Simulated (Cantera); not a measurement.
# Dilute partial oxidation

An isothermal, constant-pressure homogeneous reactor starts with 0.610 % C2H6, 0.984 % O2, 98.4 % N2, at 1250 K and 9.70 bar.

Model: GRI-Mech 3.0 (53 species, 325 reactions), integrated in Cantera.

```
t (s)      x C2H6      x O2      x NO     x H2O    x C2H4      x H2     x HO2
--------  -------  --------  --------  --------  --------  --------  --------
1.00e-6   0.00610   0.00984    <1e-12  3.51e-11  1.71e-10  1.62e-10  6.85e-11
5.55e-6   0.00610   0.00984    <1e-12   2.18e-9   1.55e-8   8.87e-9   5.43e-9
3.08e-5   0.00610   0.00984    <1e-12   1.71e-7   1.23e-6   7.37e-7   4.09e-7
0.000171  0.00602   0.00981    <1e-12   2.05e-5   7.55e-5   4.94e-5   1.36e-5
0.000949  0.00136   0.00713  2.58e-10   0.00314   0.00326   0.00311   2.84e-5
0.00527   4.34e-5   0.00117   1.71e-9   0.00818  0.000924   0.00550   1.86e-6
0.0292    1.18e-5  0.000240   1.07e-9   0.00887  0.000417   0.00575   1.73e-7
0.162     3.01e-6   4.25e-5  7.12e-10   0.00897  0.000248   0.00588   9.76e-9
0.901     8.84e-7   4.39e-6  4.10e-10   0.00892  0.000184   0.00598  3.22e-10
5.00      6.16e-7   1.31e-8  8.38e-11   0.00875  0.000169   0.00615    <1e-12
```
x: mole fraction; the columns are a selection and need not sum to one.

Equilibrium at this temperature and pressure: C2H6 <1e-12, O2 <1e-12, NO 2.94e-12, H2O 0.00500, C2H4 <1e-12, H2 0.0130, HO2 <1e-12 (gas phase only).
